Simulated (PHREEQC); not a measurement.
PHREEQC input (Pitzer model, pitzer.dat):

```
SOLUTION 1
  temp 20
  units mol/kgw
  pH 7 charge
  B 0.01
  Cl 0.04
  Mg 0.02
END
USE solution 1
INCREMENTAL_REACTIONS false
REACTION 1
  H2O -1
  0 9.886 18.011 24.689 30.178 34.689 38.397 41.444
  43.949 46.007 47.699 49.089 50.232 51.172 51.944 52.578
  53.1 53.528 53.88 54.17 54.408 54.603 54.764 54.896
  55.005 55.094 55.168 55.228 moles
EQUILIBRIUM_PHASES 1
  Bischofite 0 0
  Brucite 0 0
  Boric_acid,s 0 0
  MgCl2_4H2O 0 0
SELECTED_OUTPUT 1
  -reset false
  -pH true
  -pe true
  -ionic_strength true
  -water true
  -activities H2O
  -totals B Cl Mg
  -molalities H+ Mg+2 Cl- B(OH)3 OH- B(OH)4- B3O3(OH)4- B4O5(OH)4-2 MgB(OH)4+ MgOH+
  -equilibrium_phases Bischofite Brucite Boric_acid,s MgCl2_4H2O
PRINT
  -reset false
END
```

Selected output (columns that matter, 14 of 28 rows; water left (kg) added in front):

```
water left (kg)	pH	mu	B	Cl	Mg	m_H+	m_Mg+2	m_Cl-	m_B(OH)3	m_OH-	la_H2O	Boric_acid,s
1	5.5534	0.060002	0.01	0.04	0.02	3.3785e-06	0.019999	0.04	0.0099966	3.2524e-09	-0.00049619	0
0.675514	5.446	0.088824	0.014804	0.059214	0.029607	4.4081e-06	0.029606	0.059214	0.014799	2.7007e-09	-0.00072791	0
0.456313	5.3317	0.13149	0.021915	0.087659	0.04383	5.8226e-06	0.043828	0.087659	0.021909	2.2363e-09	-0.0010699	0
0.30824	5.2079	0.19466	0.032442	0.12977	0.064885	7.8071e-06	0.064882	0.12977	0.032434	1.8412e-09	-0.0015772	0
0.208215	5.0711	0.28817	0.048027	0.19211	0.096055	1.0674e-05	0.096051	0.19211	0.048015	1.4991e-09	-0.0023351	0
0.140655	4.9152	0.42658	0.071096	0.28438	0.14219	1.5002e-05	0.14219	0.28438	0.071077	1.1954e-09	-0.0034776	0
0.0950203	4.7312	0.63145	0.10524	0.42096	0.21048	2.1953e-05	0.21047	0.42096	0.10521	9.184e-10	-0.0052208	0
0.0527548	4.3737	1.1374	0.18956	0.75822	0.37911	4.3537e-05	0.3791	0.75822	0.18947	5.4702e-10	-0.0098306	0
0.0356397	4.059	1.6836	0.28059	1.1223	0.56117	7.5573e-05	0.56116	1.1223	0.28041	3.4346e-10	-0.015366	0
0.0240734	3.6646	2.4925	0.4154	1.6616	0.83079	0.00014159	0.83078	1.6616	0.41502	1.9077e-10	-0.024793	0
0.0162725	3.1902	3.6874	0.59746	2.4581	1.2291	0.00027126	1.229	2.4581	0.59669	9.5333e-11	-0.041559	0.00027785
0.0109938	2.9948	5.4578	0.48194	3.6384	1.8192	0.00022416	1.8192	3.6384	0.48134	9.571e-11	-0.068712	0.0047016
0.00742658	2.6668	8.0792	0.35061	5.3861	2.693	0.00017189	2.693	5.3861	0.35019	8.1455e-11	-0.12469	0.0073962
0.00501242	2.0854	11.97	0.21866	7.9802	3.9901	0.00013096	3.99	7.9802	0.2184	4.6801e-11	-0.24596	0.008904
```
